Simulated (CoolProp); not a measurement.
A single-stage vapour-compression cycle with the fluid: evaporating at 310.15 K (dew point), condensing at 365.15 K (bubble point), superheat 10 K, subcooling 0 K, compressor efficiency 0.75, no pressure losses. The same conditions are run with several fluids, on thermodynamics alone (safety and materials aside).

Model: reference Helmholtz-energy equation of state of each fluid (R141b: Lemmon 2006; ethanol: Schroeder 2014; 1-butene: Lemmon 2005; R1224YDZ: Akasaka 2023; acetone: Lemmon 2006), in CoolProp.

Q: Rank R141b, ethanol, 1-butene, R1224YDZ, acetone by cooling COP, highest first.

A: ethanol (3.65), acetone (3.59), R141b (3.43), 1-butene (3.03), R1224YDZ (3.01)

| fluid | pressure ratio | discharge temperature (K) | refrigerating effect (kJ/kg) | volumetric capacity (kJ/m³) |
|---|---|---|---|---|
| R141b | 4.69 | 384.2 | 161 | 886 |
| ethanol | 11.1 | 446.1 | 768 | 205 |
| 1-butene | 3.63 | 378.4 | 222 | 2190 |
| R1224YDZ | 4.39 | 371.5 | 98.2 | 1300 |
| acetone | 5.99 | 403.6 | 412 | 466 |
